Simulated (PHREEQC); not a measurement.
Part of a PHREEQC output (ion-association model, wateq4f.dat) (species under 1e-09 mol/kgw left out):

```
Initial solution 1.

-----------------------------Solution composition------------------------------

	Elements           Molality       Moles

	Al                2.300e-04   2.300e-04
	N(-3)             1.800e-02   1.800e-02
	Na                2.300e-04   2.300e-04

----------------------------Description of solution----------------------------

                                       pH  =   9.243      Charge balance
                                       pe  =   4.000
                        Activity of water  =   1.000
                 Ionic strength (mol/kgw)  =   7.784e-04
                       Mass of water (kg)  =   1.000e+00
                 Total alkalinity (eq/kg)  =   1.892e-02
                       Temperature (°C)  =  85.00
                  Electrical balance (eq)  =   2.173e-15
 Percent error, 100*(Cat-|An|)/(Cat+|An|)  =   0.00
                               Iterations  =   8
                                  Total H  = 1.110685e+02
                                  Total O  = 5.550769e+01

----------------------------Distribution of species----------------------------

                                               Log       Log       Log    mole V
   Species          Molality    Activity  Molality  Activity     Gamma  cm³/mol

   OH-             5.484e-04   5.290e-04    -3.261    -3.277    -0.016     (0)
   H2O             5.551e+01   9.997e-01     1.744    -0.000     0.000     18.60
Al            2.300e-04
   Al(OH)4-        2.300e-04   2.219e-04    -3.638    -3.654    -0.015     (0)
   Al(OH)3         1.346e-08   1.346e-08    -7.871    -7.871     0.000     (0)
N(-3)         1.800e-02
   NH3             1.745e-02   1.745e-02    -1.758    -1.758     0.000     (0)
   NH4+            5.484e-04   5.291e-04    -3.261    -3.276    -0.016     (0)
Na            2.300e-04
   Na+             2.300e-04   2.219e-04    -3.638    -3.654    -0.015     (0)

------------------------------Saturation indices-------------------------------

  Phase               SI** log IAP   log K(358 K,   1 atm)

  Al(OH)3(a)       -2.87      4.68    7.55  Al(OH)3
  Boehmite         -0.45      4.68    5.12  AlOOH
  Diaspore          0.83      4.68    3.85  AlOOH
  Gibbsite         -0.63      4.68    5.31  Al(OH)3
  H2(g)           -26.49    -29.85   -3.37  H2
  H2O(g)           -0.22     -0.00    0.22  H2O
  NH3(g)           -2.52     -1.76    0.77  NH3
  O2(g)           -13.45    -16.56   -3.11  O2

**For a gas, SI = log10(fugacity). Fugacity = pressure * phi / 1 atm.
  For ideal gases, phi = 1.
```

Question: What share of the N does its main species hold, and what mean charge does dissolved N carry?

Answer: NH3 holds 97 % of the N; over all its species the charge per N is 0.03.

No solid was allowed to form. Species that the database lacks are ignored. Away from 25 °C the constants follow the database's enthalpies or fits; those with neither stay at their 25 °C values. Rows of some solids may be left out of the saturation table. The pe isn't typed and stays at its default of 4, so the indices of metals, sulfur and redox gases mean little. Solids whose constants lack an enthalpy keep their 25 °C log K in the table.
